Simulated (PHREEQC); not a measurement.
Silver or lead bath

Solution (20 °C): 0.0029 mol Ag2SO4, 0.025 mol KNO3 and 0.0077 mol Zn(NO3)2 per kg of water. Closed to the air; pH follows from the charge balance.

Model: ion-association model, wateq4f.dat, run in PHREEQC.

**Question.** Give the saturation index SI = log(IAP/K) of Zn(OH)2-a (Zn(OH)2), Zincite(c) (ZnO), Zn(OH)2-e (Zn(OH)2), Goslarite (ZnSO4:7H2O), before anything precipitates. Which could form?

**Answer.** Zn(OH)2-a -3.32; Zincite(c) -2.28; Zn(OH)2-e -2.37; Goslarite -3.52. All of them are undersaturated. (pH 5.81.)
